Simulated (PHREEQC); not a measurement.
Part of a PHREEQC output (ion-association model, phreeqc.dat) (species under 1e-09 mol/kgw left out):

```
Initial solution 1.

-----------------------------Solution composition------------------------------

	Elements           Molality       Moles

	F                 1.262e-01   1.262e-01
	N(-3)             4.260e-02   4.260e-02
	P                 5.000e-03   5.000e-03
	S(6)              3.650e-03   3.650e-03
	Si                2.050e-02   2.050e-02

----------------------------Description of solution----------------------------

                                       pH  =   2.187      Charge balance
                                       pe  =   4.000
    Specific Conductance (µS/cm,  25°C)  = 5386
                        Density (g/cm³)  =   0.99965
                               Volume (L)  =   1.00496
                        Activity of water  =   0.999
                 Ionic strength (mol/kgw)  =   7.240e-02
                       Mass of water (kg)  =   1.000e+00
                 Total alkalinity (eq/kg)  =  -9.590e-02
                       Temperature (°C)  =  25.00
                  Electrical balance (eq)  =   1.627e-11
 Percent error, 100*(Cat-|An|)/(Cat+|An|)  =   0.00
                               Iterations  =  18
                                  Total H  = 1.112092e+02
                                  Total O  = 5.554205e+01

----------------------------Distribution of species----------------------------

                                               Log       Log       Log    mole V
   Species          Molality    Activity  Molality  Activity     Gamma  cm³/mol

   H+              7.751e-03   6.500e-03    -2.111    -2.187    -0.076      0.00
   H2O             5.551e+01   9.986e-01     1.744    -0.001     0.000     18.07
F             1.262e-01
   SiF6-2          2.019e-02   8.404e-03    -1.695    -2.076    -0.381     43.47
   HF              4.440e-03   4.515e-03    -2.353    -2.345     0.007     12.50
   F-              5.895e-04   4.631e-04    -3.230    -3.334    -0.105     -1.09
   HF2-            1.003e-05   8.022e-06    -4.999    -5.096    -0.097     22.28
N(-3)         4.260e-02
   NH4+            4.209e-02   3.249e-02    -1.376    -1.488    -0.112     18.14
   NH4SO4-         5.118e-04   4.093e-04    -3.291    -3.388    -0.097     38.01
   NH3             2.801e-09   2.848e-09    -8.553    -8.545     0.007     24.42
P             5.000e-03
   H2PO4-          2.841e-03   2.294e-03    -2.547    -2.639    -0.093     33.51
   H3PO4           2.159e-03   2.195e-03    -2.666    -2.658     0.007     47.41
   HPO4-2          5.264e-08   2.191e-08    -7.279    -7.659    -0.381      7.61
S(6)          3.650e-03
   SO4-2           2.365e-03   9.779e-04    -2.626    -3.010    -0.384     15.41
   HSO4-           7.728e-04   6.180e-04    -3.112    -3.209    -0.097     40.49
   NH4SO4-         5.118e-04   4.093e-04    -3.291    -3.388    -0.097     38.01
Si            2.050e-02
   SiF6-2          2.019e-02   8.404e-03    -1.695    -2.076    -0.381     43.47
   H4SiO4          3.083e-04   3.135e-04    -3.511    -3.504     0.007     52.08

------------------------------Saturation indices-------------------------------

  Phase               SI** log IAP   log K(298 K,   1 atm)

  Chalcedony        0.05     -3.50   -3.55  SiO2
  H2(g)           -12.42    -15.52   -3.10  H2
  H2O(g)           -1.50     -0.00    1.50  H2O
  NH3(g)          -10.34     -8.55    1.80  NH3
  O2(g)           -58.44    -61.33   -2.89  O2
  Quartz            0.48     -3.50   -3.98  SiO2
  SiO2(a)          -0.79     -3.50   -2.71  SiO2

**For a gas, SI = log10(fugacity). Fugacity = pressure * phi / 1 atm.
  For ideal gases, phi = 1.
```

What share of the N does its main species hold, and what mean charge does dissolved N carry?

NH4+ holds 99 % of the N; over all its species the charge per N is 0.98.

Precipitation was switched off in this run. Examples of supersaturated solids here: Quartz (slow to form). Others may be too. SiF6-2 is the database's only silicon fluoride. Rows of some solids may be left out of the saturation table. The pe isn't typed and stays at its default of 4, so the indices of metals, sulfur and redox gases mean little. The printed conductance leaves out ions that have no diffusion coefficient in the database.
